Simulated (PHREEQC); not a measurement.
Part of a PHREEQC output (ion-association model, wateq4f.dat) (species under 1e-09 mol/kgw left out):

```
Initial solution 1.

-----------------------------Solution composition------------------------------

	Elements           Molality       Moles

	B                 2.300e-02   2.300e-02
	Cl                1.600e-02   1.600e-02
	Li                8.100e-03   8.100e-03
	Tma               1.600e-02   1.600e-02

----------------------------Description of solution----------------------------

                                       pH  =   8.600      Charge balance
                                       pe  =   4.000
                        Activity of water  =   0.999
                 Ionic strength (mol/kgw)  =   2.410e-02
                       Mass of water (kg)  =   1.000e+00
                 Total alkalinity (eq/kg)  =   8.100e-03
                       Temperature (°C)  =  67.00
                  Electrical balance (eq)  =  -5.447e-16
 Percent error, 100*(Cat-|An|)/(Cat+|An|)  =  -0.00
                               Iterations  =   8
                                  Total H  = 1.110735e+02
                                  Total O  = 5.557528e+01

----------------------------Distribution of species----------------------------

                                               Log       Log       Log    mole V
   Species          Molality    Activity  Molality  Activity     Gamma  cm³/mol

   OH-             6.254e-05   5.289e-05    -4.204    -4.277    -0.073     (0)
   H+              2.876e-09   2.513e-09    -8.541    -8.600    -0.059      0.00
   H2O             5.551e+01   9.989e-01     1.744    -0.000     0.000     18.39
B             2.300e-02
   H3BO3           1.496e-02   1.505e-02    -1.825    -1.823     0.002     (0)
   H2BO3-          8.037e-03   6.745e-03    -2.095    -2.171    -0.076     (0)
Cl            1.600e-02
   Cl-             1.600e-02   1.354e-02    -1.796    -1.868    -0.072     (0)
Li            8.100e-03
   Li+             8.100e-03   6.965e-03    -2.092    -2.157    -0.066     (0)
Tma           1.600e-02
   Tma+            1.600e-02   1.358e-02    -1.796    -1.867    -0.071     (0)

------------------------------Saturation indices-------------------------------

  Phase               SI** log IAP   log K(340 K,   1 atm)

  H2(g)           -25.20    -28.51   -3.31  H2
  H2O(g)           -0.56     -0.00    0.56  H2O
  O2(g)           -20.40    -23.48   -3.08  O2

**For a gas, SI = log10(fugacity). Fugacity = pressure * phi / 1 atm.
  For ideal gases, phi = 1.
```

### Question
What share of the B does its main species hold, and what mean charge does dissolved B carry?

### Answer
H3BO3 holds 65 % of the B; over all its species the charge per B is -0.35.

This is a speciation only: nothing precipitates in the calculation. Species that the database lacks are ignored. (CH3)4N+ isn't in the database: it is added as a free cation with an ion size of 4 Å. Away from 25 °C the constants follow the database's enthalpies or fits; those with neither stay at their 25 °C values. Rows of some solids may be left out of the saturation table. The pe isn't typed and stays at its default of 4, so the indices of metals, sulfur and redox gases mean little. Solids whose constants lack an enthalpy keep their 25 °C log K in the table.
